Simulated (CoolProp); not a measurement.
The fluid at 489.41 K and 3.33 MPa is throttled through a valve to 0.771 MPa with no heat exchange. The same conditions are run with several fluids, on thermodynamics alone (safety and materials aside).

Values from CoolProp's reference Helmholtz-energy equation of state of each fluid (n-pentane: Thol 2019; 1-butene: Lemmon 2005; chloromethane (R40): Thol 2014; diethyl ether: Thol 2014; isobutene: Lemmon 2005).

```
fluid                temperature change (K)  final density (kg/m³)
-------------------  ----------------------  ---------------------
n-pentane                        (withheld)             (withheld)
1-butene                              -17.1             (withheld)
chloromethane (R40)              (withheld)                   10.3
diethyl ether                         -26.4             (withheld)
isobutene                             -16.6                   11.5
```

Complete the blanks.


- n-pentane, temperature change (K): -28.4
- n-pentane, final density (kg/m³): 15.9
- 1-butene, final density (kg/m³): 11.6
- chloromethane (R40), temperature change (K): -22.1
- diethyl ether, final density (kg/m³): 16.1
